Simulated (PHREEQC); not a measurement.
Part of a PHREEQC output (ion-association model, wateq4f.dat) (species under 1e-09 mol/kgw left out):

```
Initial solution 1.

-----------------------------Solution composition------------------------------

	Elements           Molality       Moles

	Cu(2)             1.800e-03   1.800e-03
	S(6)              1.800e-03   1.800e-03
	Si                7.900e-07   7.900e-07
	Tma               2.700e-02   2.700e-02

----------------------------Description of solution----------------------------

                                       pH  =  12.452      Charge balance
                                       pe  =   4.000
                        Activity of water  =   0.999
                 Ionic strength (mol/kgw)  =   2.904e-02
                       Mass of water (kg)  =   1.000e+00
                 Total alkalinity (eq/kg)  =   2.700e-02
                       Temperature (°C)  =  20.00
                  Electrical balance (eq)  =  -2.984e-16
 Percent error, 100*(Cat-|An|)/(Cat+|An|)  =  -0.00
                               Iterations  =  11
                                  Total H  = 1.110394e+02
                                  Total O  = 5.554042e+01

----------------------------Distribution of species----------------------------

                                               Log       Log       Log    mole V
   Species          Molality    Activity  Molality  Activity     Gamma  cm³/mol

   OH-             2.266e-02   1.920e-02    -1.645    -1.717    -0.072     (0)
   H2O             5.551e+01   9.991e-01     1.744    -0.000     0.000     18.05
Cu(2)         1.800e-03
   Cu(OH)2         1.300e-03   1.309e-03    -2.886    -2.883     0.003     (0)
   Cu(OH)3-        2.616e-04   2.230e-04    -3.582    -3.652    -0.069     (0)
   Cu(OH)4-2       2.380e-04   1.258e-04    -3.623    -3.900    -0.277     (0)
S(6)          1.800e-03
   SO4-2           1.800e-03   9.652e-04    -2.745    -3.015    -0.271     (0)
Si            7.900e-07
   H3SiO4-         6.487e-07   5.516e-07    -6.188    -6.258    -0.070     (0)
   H2SiO4-2        1.397e-07   7.592e-08    -6.855    -7.120    -0.265     (0)
   H4SiO4          1.572e-09   1.582e-09    -8.804    -8.801     0.003     (0)
Tma           2.700e-02
   Tma+            2.700e-02   2.296e-02    -1.569    -1.639    -0.070     (0)

------------------------------Saturation indices-------------------------------

  Phase               SI** log IAP   log K(293 K,   1 atm)

  Antlerite        -3.82      4.47    8.29  Cu3(OH)4SO4
  Brochantite      -0.07     15.27   15.34  Cu4(OH)6SO4
  Chalcanthite    -14.47    -17.12   -2.66  CuSO4:5H2O
  Chalcedony       -5.19     -8.80   -3.61  SiO2
  Cristobalite     -5.14     -8.80   -3.66  SiO2
  Cu(OH)2           1.97     10.80    8.83  Cu(OH)2
  CuOCuSO4        -18.30     -6.32   11.97  CuO:CuSO4
  CuSO4           -20.36    -17.12    3.24  CuSO4
  Dioptase         -4.62      2.00    6.61  CuSiO3:H2O
  H2(g)           -32.90    -36.03   -3.13  H2
  H2O(g)           -1.64     -0.00    1.64  H2O
  Langite          -2.02     15.27   17.29  Cu4(OH)6SO4:H2O
  O2(g)           -19.10    -21.96   -2.85  O2
  Quartz           -4.74     -8.80   -4.06  SiO2
  Silicagel        -5.73     -8.80   -3.07  SiO2
  SiO2(a)          -6.05     -8.80   -2.75  SiO2
  Tenorite          2.99     10.80    7.81  CuO

**For a gas, SI = log10(fugacity). Fugacity = pressure * phi / 1 atm.
  For ideal gases, phi = 1.
```

What share of the Cu does its main species hold, and what mean charge does dissolved Cu carry?

Cu(OH)2 holds 72 % of the Cu; over all its species the charge per Cu is -0.41.

This is a speciation only: nothing precipitates in the calculation. The solution is supersaturated, for example in Cu(OH)2, Tenorite (slow to form), so a real one may precipitate; this is no full list. Species that the database lacks are ignored. (CH3)4N+ isn't in the database: it is added as a free cation with an ion size of 4 Å. The database's constant for dissolved Cu(OH)2 is higher than later reviews accept. Rows of some solids may be left out of the saturation table. The pe isn't typed and stays at its default of 4, so the indices of metals, sulfur and redox gases mean little.
